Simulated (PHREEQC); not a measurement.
Dissolve 0.002 mol KI, 7e-05 mol Na3PO4 and 0.000315 mol NaHF2 per kg of water at 27 °C. It is in equilibrium with CO2 at log p = -1 (atm). Otherwise closed; pH follows from the charge balance.

Equilibrium calculation in PHREEQC: ion-association model, wateq4f.dat.

This is a speciation only: nothing precipitates in the calculation.

Question: Estimate the pH.

Answer: pH 3.99.

Question: In which forms is F present?

Answer: F- 87 %, HF 13 % of the F.

H3PO4, which wateq4f.dat lacks, is added to it with the constant of phreeqc.dat.
